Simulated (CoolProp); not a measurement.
A single-stage vapour-compression cycle with the fluid: evaporating at 298.15 K (dew point), condensing at 340.15 K (bubble point), superheat 0 K, subcooling 0 K, compressor efficiency 0.6, no pressure losses. The same conditions are run with several fluids, on thermodynamics alone (safety and materials aside).

The numbers come from the reference Helmholtz-energy equation of state of each fluid (R245fa: Akasaka 2015; propyne: Polt 1992; benzene: Thol 2012; R142b: Lemmon 2006; CF3OCH3 (HFE-143m): Akasaka 2012; R21: Platzer 1990) in CoolProp. The equations of Platzer and Polt are older, rougher fits.

| fluid | cooling COP | pressure ratio | discharge temperature (K) | refrigerating effect (kJ/kg) | volumetric capacity (kJ/m³) |
|---|---|---|---|---|---|
| R245fa | 3.41 | 3.78 | 348.2 | … | 1130 |
| propyne | 3.51 | 2.91 | 370.6 | 357 | … |
| benzene | … | 5.24 | … | 358 | 144 |
| R142b | 3.41 | 3.06 | 355.7 | 144 | 2180 |
| CF3OCH3 (HFE-143m) | 3.06 | 2.92 | 351.2 | … | … |
| R21 | 3.69 | 3.43 | 383.0 | 185 | 1480 |

Problem. What belongs in the gaps?

Solution. 
- R245fa, refrigerating effect (kJ/kg): 133
- propyne, volumetric capacity (kJ/m³): 3780
- benzene, cooling COP: 3.82
- benzene, discharge temperature (K): 377.3
- CF3OCH3 (HFE-143m), refrigerating effect (kJ/kg): 112
- CF3OCH3 (HFE-143m), volumetric capacity (kJ/m³): 3060
